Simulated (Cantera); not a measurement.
Cantera run:

```python
import numpy as np
import cantera as ct

gas_names = """
    O2 NO2
""".split()
cond_names = """
    CrN(s) Cr2O3(s) Cr2O3(L)
""".split()


# ... load() reads the species with a 1 bar reference pressure and builds the phases ...
species = {s.name: s for s in load("nasa_gas.yaml", gas_names) + load("nasa_condensed.yaml", cond_names)}
# Each term lists the table entries of one substance; the one whose range holds T is used.
reactions = {
    '4 CrN + 7 O2(g) = 2 Cr2O3 + 4 NO2(g)':
        [(-4, ['CrN(s)']), (-7, ['O2']), (2, ['Cr2O3(s)', 'Cr2O3(L)']), (4, ['NO2'])],
}


def pick(names, T):
    return next(species[n] for n in names if species[n].thermo.min_temp <= T <= species[n].thermo.max_temp)


results = []
for label, terms in reactions.items():
    print(label)
    print("     T/K   dH/kJ  dS/(J/K)   dG/kJ   log10 K")
    for T in [300, 1123, 1173, 1223, 1273, 1323, 1373, 1423, 1473, 1523]:
        used = [(nu, pick(names, T)) for nu, names in terms]
        dH = sum(nu * s.thermo.h(T) for nu, s in used) / 1e6
        dS = sum(nu * s.thermo.s(T) for nu, s in used) / 1e3
        dG = dH - T * dS / 1e3
        logK = -dG * 1e6 / (ct.gas_constant * T * np.log(10))
        results.append((label, T, dH, dS, dG, logK, [s.name for _, s in used]))
        print(f"{T:8g} {dH:8.1f} {dS:8.1f} {dG:8.1f} {logK:8.2f}")
```

Output:

```
4 CrN + 7 O2(g) = 2 Cr2O3 + 4 NO2(g)
     T/K   dH/kJ  dS/(J/K)   dG/kJ   log10 K
     300  -1664.3   -464.7  -1524.9   265.50
    1123  -1664.1   -469.7  -1136.6    52.87
    1173  -1663.6   -469.3  -1113.1    49.57
    1223  -1663.1   -468.9  -1089.7    46.54
    1273  -1662.6   -468.5  -1066.3    43.75
    1323  -1662.1   -468.1  -1042.8    41.17
    1373  -1661.7   -467.8  -1019.4    38.78
    1423  -1661.2   -467.4   -996.1    36.56
    1473  -1660.8   -467.1   -972.7    34.49
    1523  -1660.3   -466.8   -949.3    32.56
```

Source: NASA polynomial tables (part measured, part estimated), evaluated in Cantera. Condensed species are held in their standard states even where they would react or evaporate.
